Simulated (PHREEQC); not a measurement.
Part of a PHREEQC output (ion-association model, phreeqc.dat) (species under 1e-09 mol/kgw left out):

```
Initial solution 1.

-----------------------------Solution composition------------------------------

	Elements           Molality       Moles

	Li                7.600e-05   7.600e-05
	Na                2.400e-02   2.400e-02
	S(6)              2.020e-01   2.020e-01

----------------------------Description of solution----------------------------

                                       pH  =   0.784      Charge balance
                                       pe  =   4.000
    Specific Conductance (µS/cm,  25°C)  = 66368
                        Density (g/cm³)  =   1.00982
                               Volume (L)  =   1.01042
                        Activity of water  =   0.993
                 Ionic strength (mol/kgw)  =   2.618e-01
                       Mass of water (kg)  =   1.000e+00
                 Total alkalinity (eq/kg)  =  -3.800e-01
                       Temperature (°C)  =  25.00
                  Electrical balance (eq)  =  -9.300e-14
 Percent error, 100*(Cat-|An|)/(Cat+|An|)  =  -0.00
                               Iterations  =   9
                                  Total H  = 1.113924e+02
                                  Total O  = 5.631437e+01

----------------------------Distribution of species----------------------------

                                               Log       Log       Log    mole V
   Species          Molality    Activity  Molality  Activity     Gamma  cm³/mol

   H+              2.087e-01   1.644e-01    -0.680    -0.784    -0.104      0.00
   H2O             5.551e+01   9.926e-01     1.744    -0.003     0.000     18.07
Li            7.600e-05
   Li+             7.340e-05   5.442e-05    -4.134    -4.264    -0.130     -0.97
   LiSO4-          2.601e-06   1.876e-06    -5.585    -5.727    -0.142     (0)
Na            2.400e-02
   Na+             2.308e-02   1.698e-02    -1.637    -1.770    -0.133     -0.86
   NaSO4-          9.209e-04   6.720e-04    -3.036    -3.173    -0.137     18.17
S(6)          2.020e-01
   HSO4-           1.713e-01   1.262e-01    -0.766    -0.899    -0.133     40.71
   SO4-2           2.986e-02   7.898e-03    -1.525    -2.102    -0.578     16.32
   NaSO4-          9.209e-04   6.720e-04    -3.036    -3.173    -0.137     18.17
   LiSO4-          2.601e-06   1.876e-06    -5.585    -5.727    -0.142     (0)

------------------------------Saturation indices-------------------------------

  Phase               SI** log IAP   log K(298 K,   1 atm)

  H2(g)            -9.62    -12.72   -3.10  H2
  H2O(g)           -1.51     -0.00    1.50  H2O
  O2(g)           -64.06    -66.95   -2.89  O2

**For a gas, SI = log10(fugacity). Fugacity = pressure * phi / 1 atm.
  For ideal gases, phi = 1.
```

Task: What share of the Li does its main species hold, and what mean charge does dissolved Li carry?

Result: Li+ holds 97 % of the Li; over all its species the charge per Li is 0.93.

Precipitation was switched off in this run. Species that the database lacks are ignored. Rows of some solids may be left out of the saturation table. The pe isn't typed and stays at its default of 4, so the indices of metals, sulfur and redox gases mean little.
